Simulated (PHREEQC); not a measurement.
PHREEQC input (ion-association model, phreeqc.dat):

```
SOLUTION 1
  temp 89
  units mol/kgw
  pH 7 charge
  S(6) 0.0358
  Zn 0.0028
  Cl 0.0015
  K 0.0015
  Mn(2) 0.033
END
```

Output:

```
Initial solution 1.

-----------------------------Solution composition------------------------------

	Elements           Molality       Moles

	Cl                1.500e-03   1.500e-03
	K                 1.500e-03   1.500e-03
	Mn(2)             3.300e-02   3.300e-02
	S(6)              3.580e-02   3.580e-02
	Zn                2.800e-03   2.800e-03

----------------------------Description of solution----------------------------

                                       pH  =   5.482      Charge balance
                                       pe  =   4.000
    Specific Conductance (µS/cm,  89°C)  = 9047
                        Density (g/cm³)  =   0.97122
                               Volume (L)  =   1.03535
                        Activity of water  =   0.999
                 Ionic strength (mol/kgw)  =   6.758e-02
                       Mass of water (kg)  =   1.000e+00
                 Total alkalinity (eq/kg)  =   3.501e-14
                       Temperature (°C)  =  89.00
                  Electrical balance (eq)  =  -2.769e-11
 Percent error, 100*(Cat-|An|)/(Cat+|An|)  =  -0.00
                               Iterations  =   9
                                  Total H  = 1.110125e+02
                                  Total O  = 5.564943e+01

----------------------------Distribution of species----------------------------

                                               Log       Log       Log    mole V
   Species          Molality    Activity  Molality  Activity     Gamma  cm³/mol

   H+              4.002e-06   3.294e-06    -5.398    -5.482    -0.085      0.00
   OH-             1.497e-07   1.147e-07    -6.825    -6.941    -0.116     -4.67
   H2O             5.551e+01   9.991e-01     1.744    -0.000     0.000     18.65
Cl            1.500e-03
   Cl-             1.443e-03   1.111e-03    -2.841    -2.954    -0.114     17.28
   MnCl+           3.490e-05   2.739e-05    -4.457    -4.562    -0.105      0.45
   ZnCl+           2.198e-05   1.698e-05    -4.658    -4.770    -0.112     18.54
   ZnCl2           2.403e-08   2.441e-08    -7.619    -7.612     0.007     36.70
   MnCl2           1.307e-08   1.328e-08    -7.884    -7.877     0.007     44.91
   ZnOHCl          6.109e-09   6.205e-09    -8.214    -8.207     0.007     (0)
   ZnCl3-          5.401e-11   4.172e-11   -10.268   -10.380    -0.112     18.52
   MnCl3-          5.175e-12   4.062e-12   -11.286   -11.391    -0.105     39.84
   ZnCl4-2         9.294e-14   3.526e-14   -13.032   -13.453    -0.421    148.38
H(0)          8.953e-23
   H2              4.476e-23   4.547e-23   -22.349   -22.342     0.007     28.57
K             1.500e-03
   K+              1.357e-03   1.041e-03    -2.868    -2.982    -0.115     10.29
   KSO4-           1.434e-04   1.132e-04    -3.843    -3.946    -0.103     34.00
Mn(2)         3.300e-02
   MnSO4           1.787e-02   1.815e-02    -1.748    -1.741     0.007      7.77
   Mn+2            1.509e-02   6.054e-03    -1.821    -2.218    -0.397    -19.59
   MnCl+           3.490e-05   2.739e-05    -4.457    -4.562    -0.105      0.45
   MnOH+           4.410e-06   3.461e-06    -5.356    -5.461    -0.105     (0)
   MnCl2           1.307e-08   1.328e-08    -7.884    -7.877     0.007     44.91
   MnCl3-          5.175e-12   4.062e-12   -11.286   -11.391    -0.105     39.84
   Mn(OH)3-        3.410e-21   2.676e-21   -20.467   -20.572    -0.105     (0)
O(0)          4.003e-31
   O2              2.001e-31   2.033e-31   -30.699   -30.692     0.007     33.50
S(6)          3.580e-02
   MnSO4           1.787e-02   1.815e-02    -1.748    -1.741     0.007      7.77
   SO4-2           1.637e-02   6.170e-03    -1.786    -2.210    -0.424     15.73
   ZnSO4           1.189e-03   1.207e-03    -2.925    -2.918     0.007     16.37
   KSO4-           1.434e-04   1.132e-04    -3.843    -3.946    -0.103     34.00
   Zn(SO4)2-2      1.097e-04   4.036e-05    -3.960    -4.394    -0.434     16.16
   HSO4-           1.349e-05   1.051e-05    -4.870    -4.978    -0.109     41.47
Zn            2.800e-03
   Zn+2            1.467e-03   5.564e-04    -2.834    -3.255    -0.421    -28.23
   ZnSO4           1.189e-03   1.207e-03    -2.925    -2.918     0.007     16.37
   Zn(SO4)2-2      1.097e-04   4.036e-05    -3.960    -4.394    -0.434     16.16
   ZnCl+           2.198e-05   1.698e-05    -4.658    -4.770    -0.112     18.54
   ZnOH+           1.293e-05   1.007e-05    -4.888    -4.997    -0.109     (0)
   ZnCl2           2.403e-08   2.441e-08    -7.619    -7.612     0.007     36.70
   ZnOHCl          6.109e-09   6.205e-09    -8.214    -8.207     0.007     (0)
   Zn(OH)2         6.343e-10   6.442e-10    -9.198    -9.191     0.007     (0)
   ZnCl3-          5.401e-11   4.172e-11   -10.268   -10.380    -0.112     18.52
   ZnCl4-2         9.294e-14   3.526e-14   -13.032   -13.453    -0.421    148.38
   Zn(OH)3-        7.933e-16   6.178e-16   -15.101   -15.209    -0.109     (0)
   Zn(OH)4-2       8.074e-23   2.970e-23   -22.093   -22.527    -0.434     (0)

------------------------------Saturation indices-------------------------------

  Phase               SI** log IAP   log K(362 K,   1 atm)

  H2(g)           -19.22    -22.34   -3.12  H2
  H2O(g)           -0.18     -0.00    0.18  H2O
  Hausmannite      -2.79     45.20   47.99  Mn3O4
  Manganite        -7.11     18.23   25.34  MnOOH
  O2(g)           -27.58    -30.69   -3.11  O2
  Pyrochroite      -6.45      8.75   15.20  Mn(OH)2
  Pyrolusite       -5.24     27.71   32.95  MnO2:H2O
  Sylvite          -7.10     -5.94    1.16  KCl
  Zn(OH)2(e)       -3.79      7.71   11.50  Zn(OH)2

**For a gas, SI = log10(fugacity). Fugacity = pressure * phi / 1 atm.
  For ideal gases, phi = 1.
```

Precipitation was switched off in this run. Complexes and solids missing from the database can't appear. Constants without temperature data keep their 25 °C values here. Rows of some solids may be left out of the saturation table. The pe isn't typed and stays at its default of 4, so the indices of metals, sulfur and redox gases mean little. Solids whose constants lack an enthalpy keep their 25 °C log K in the table.
